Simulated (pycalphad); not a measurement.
CALPHAD calculation (pycalphad, COST 507 light-alloy database (1999)), 1 atm. The data set is of 1999 and partly superseded.

# Al-5.834Si-4.001C (wt.%): equilibrium cooling sequence

```
T (K)                     phases above                   phases below
-------  -----------------------------  -----------------------------
1381.3                  AL4C3 + LIQUID       AL4C3 + AL8SIC7 + LIQUID
1291.3        AL4C3 + AL8SIC7 + LIQUID               AL8SIC7 + LIQUID
900.7                 AL8SIC7 + LIQUID      AL8SIC7 + FCC_A1 + LIQUID
877.7        AL8SIC7 + FCC_A1 + LIQUID      AL4SIC4 + FCC_A1 + LIQUID
850.1        AL4SIC4 + FCC_A1 + LIQUID  AL4SIC4 + DIAMOND_A4 + FCC_A1
698 ± 1  AL4SIC4 + DIAMOND_A4 + FCC_A1  AL8SIC7 + DIAMOND_A4 + FCC_A1
```

Changes were sought between steps of 75 K, so a narrower field can be missed. At the top of the range, 1850 K, the alloy is not yet fully liquid: it holds LIQUID + AL4C3.

Database names, with the compositions (at.%) that they take in these runs: AL4C3: Al 57 C 43; AL8SIC7: Al 50 C 44 Si 6; AL4SIC4: Al 44 C 44 Si 11. FCC_A1 is fcc; DIAMOND_A4 is diamond (Si).
